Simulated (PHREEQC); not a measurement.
Dissolve 0.037 mol/kgw HF, 0.06 mol/kgw H2SiF6, 0.00074 mol/kgw H3PO4 and 0.00051 mol/kgw HNO3 at 25 °C. Closed to the air; pH follows from the charge balance.

All values are PHREEQC results (ion-association model, phreeqc.dat), not measurements.

Give the saturation index SI = log(IAP/K) of SiO2(a) (SiO2), Quartz (SiO2), Chalcedony (SiO2), before anything precipitates. Which could form?

SiO2(a) -3.66; Quartz -2.39; Chalcedony -2.82. All of them are undersaturated. (pH 1.01.)

SiF6-2 is the database's only silicon fluoride.
